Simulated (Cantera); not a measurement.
Input: 1 mol FeS₂, a varied amount of H₂, 0.058 mol H₂O, held at 4.30 bar.

Method: chemical equilibrium by Gibbs-energy minimisation in Cantera with the NASA 1993 tables (ideal gas, pure condensed phases). Candidate condensed phases: Fe, FeO, Fe(OH)₂, Fe(OH)₃, FeS, FeSO₄, FeS₂, Fe₂O₃, Fe₂(SO₄)₃, Fe₃O₄, H₂O, H₂SO₄, S; 22 gas species. Metal and sulfide melt together well below either melting point, which pure phases cannot show. Mutual solubility and eutectic melting of coexisting phases are not modelled. FeS: taken at fixed stoichiometry. The numbers say what is thermodynamically allowed, not how fast it happens.

Stable condensed phases, one row left out:

```
T in °C \ n(H₂) in mol
         180 230 290 340 400 460 510 570 630 680 740 790
   1877    A   A   A   A   A   A   A   A   A   A   A   A
   1727    A   A   A   A   A   A   A   A   A   A   A   A
   1577    A   A   A   A   A   A   A   A   A   A   A   A
   1427    A   A   A   A   A   A   A   A   A   A   A   A
   1127    B   A   A   A   A   A   A   A   A   A   A   A
    977    C   B   B   B   A   A   A   A   A   A   A   A
    827    C   C   C   C   C   B   B   B   B   B   B   B
    677    C   C   C   C   C   C   C   C   C   C   C   C
    527    C   C   C   C   C   C   C   C   C   C   C   C
    377    C   C   C   C   C   C   C   C   C   C   C   C
```

A: Fe; B: Fe + FeS; C: FeS.

Question: Give the row for 1277 °C.

Answer: 180: Fe; 230: Fe; 290: Fe; 340: Fe; 400: Fe; 460: Fe; 510: Fe; 570: Fe; 630: Fe; 680: Fe; 740: Fe; 790: Fe.
